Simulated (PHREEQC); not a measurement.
PHREEQC input (ion-association model, wateq4f.dat):

```
SOLUTION 1
  temp 25
  units mmol/kgw
  pH 7 charge
  Cl 26.8
  Cd 1.4
END
```

Output (species under 1e-08 mol/kgw left out):

```
Initial solution 1.

-----------------------------Solution composition------------------------------

	Elements           Molality       Moles

	Cd                1.400e-03   1.400e-03
	Cl                2.680e-02   2.680e-02

----------------------------Description of solution----------------------------

                                       pH  =   1.676      Charge balance
                                       pe  =   4.000
                        Activity of water  =   0.999
                 Ionic strength (mol/kgw)  =   2.649e-02
                       Mass of water (kg)  =   1.000e+00
                 Total alkalinity (eq/kg)  =  -2.400e-02
                       Temperature (°C)  =  25.00
                  Electrical balance (eq)  =   2.519e-17
 Percent error, 100*(Cat-|An|)/(Cat+|An|)  =   0.00
                               Iterations  =   9
                                  Total H  = 1.110364e+02
                                  Total O  = 5.550622e+01

----------------------------Distribution of species----------------------------

                                               Log       Log       Log    mole V
   Species          Molality    Activity  Molality  Activity     Gamma  cm³/mol

   H+              2.400e-02   2.109e-02    -1.620    -1.676    -0.056      0.00
   H2O             5.551e+01   9.991e-01     1.744    -0.000     0.000     18.07
Cd            1.400e-03
   CdCl+           7.631e-04   6.535e-04    -3.117    -3.185    -0.067     (0)
   Cd+2            5.762e-04   3.099e-04    -3.239    -3.509    -0.269     (0)
   CdCl2           5.978e-05   6.015e-05    -4.223    -4.221     0.003     (0)
   CdCl3-          9.785e-07   8.380e-07    -6.009    -6.077    -0.067     (0)
Cl            2.680e-02
   Cl-             2.591e-02   2.208e-02    -1.586    -1.656    -0.070     (0)
   CdCl+           7.631e-04   6.535e-04    -3.117    -3.185    -0.067     (0)
   CdCl2           5.978e-05   6.015e-05    -4.223    -4.221     0.003     (0)
   CdCl3-          9.785e-07   8.380e-07    -6.009    -6.077    -0.067     (0)

------------------------------Saturation indices-------------------------------

  Phase               SI** log IAP   log K(298 K,   1 atm)

  Cd(gamma)       -25.10    -11.51   13.59  Cd
  Cd(OH)2         -13.81     -0.16   13.65  Cd(OH)2
  Cd(OH)2(a)      -13.89     -0.16   13.73  Cd(OH)2
  CdCl2            -6.14     -6.82   -0.68  CdCl2
  CdCl2:2.5H2O     -4.88     -6.82   -1.94  CdCl2:2.5H2O
  CdCl2:H2O        -5.11     -6.82   -1.71  CdCl2:H2O
  CdMetal         -25.00    -11.51   13.49  Cd
  CdOHCl           -7.01     -3.49    3.52  CdOHCl
  H2(g)           -11.35    -14.50   -3.15  H2
  H2O(g)           -1.51     -0.00    1.51  H2O
  Monteponite     -13.93     -0.16   13.77  CdO
  O2(g)           -60.49    -63.38   -2.89  O2

**For a gas, SI = log10(fugacity). Fugacity = pressure * phi / 1 atm.
  For ideal gases, phi = 1.
```

This is a speciation only: nothing precipitates in the calculation. Rows of some solids may be left out of the saturation table. The pe isn't typed and stays at its default of 4, so the indices of metals, sulfur and redox gases mean little.
